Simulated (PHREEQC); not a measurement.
PHREEQC input (ion-association model, phreeqc.dat):

```
SOLUTION 1
  temp 25
  units mmol/kgw
  pH 7 charge
  Si 1.3
  Na 2.6
END
```

Output (species under 1e-08 mol/kgw left out):

```
Initial solution 1.

-----------------------------Solution composition------------------------------

	Elements           Molality       Moles

	Na                2.600e-03   2.600e-03
	Si                1.300e-03   1.300e-03

----------------------------Description of solution----------------------------

                                       pH  =  11.100      Charge balance
                                       pe  =   4.000
    Specific Conductance (µS/cm,  25°C)  = 382
                        Density (g/cm³)  =   0.99722
                               Volume (L)  =   1.00299
                        Activity of water  =   1.000
                 Ionic strength (mol/kgw)  =   2.612e-03
                       Mass of water (kg)  =   1.000e+00
                 Total alkalinity (eq/kg)  =   2.600e-03
                       Temperature (°C)  =  25.00
                  Electrical balance (eq)  =  -1.084e-18
 Percent error, 100*(Cat-|An|)/(Cat+|An|)  =  -0.00
                               Iterations  =   8
                                  Total H  = 1.110177e+02
                                  Total O  = 5.551277e+01

----------------------------Distribution of species----------------------------

                                               Log       Log       Log    mole V
   Species          Molality    Activity  Molality  Activity     Gamma  cm³/mol

   OH-             1.350e-03   1.276e-03    -2.870    -2.894    -0.025     -4.09
   H2O             5.551e+01   9.999e-01     1.744    -0.000     0.000     18.07
Na            2.600e-03
   Na+             2.600e-03   2.459e-03    -2.585    -2.609    -0.024     -1.45
Si            1.300e-03
   H3SiO4-         1.225e-03   1.158e-03    -2.912    -2.936    -0.024     27.99
   H4SiO4          6.229e-05   6.233e-05    -4.206    -4.205     0.000     52.08
   H2SiO4-2        1.238e-05   9.930e-06    -4.907    -5.003    -0.096     (0)

------------------------------Saturation indices-------------------------------

  Phase               SI** log IAP   log K(298 K,   1 atm)

  Chalcedony       -0.65     -4.21   -3.55  SiO2
  H2(g)           -30.25    -33.35   -3.10  H2
  H2O(g)           -1.50     -0.00    1.50  H2O
  O2(g)           -22.79    -25.68   -2.89  O2
  Quartz           -0.22     -4.21   -3.98  SiO2
  SiO2(a)          -1.49     -4.21   -2.71  SiO2

**For a gas, SI = log10(fugacity). Fugacity = pressure * phi / 1 atm.
  For ideal gases, phi = 1.
```

This is a speciation only: nothing precipitates in the calculation. Complexes and solids missing from the database can't appear. Rows of some solids may be left out of the saturation table. The pe isn't typed and stays at its default of 4, so the indices of metals, sulfur and redox gases mean little. The printed conductance leaves out ions that have no diffusion coefficient in the database.
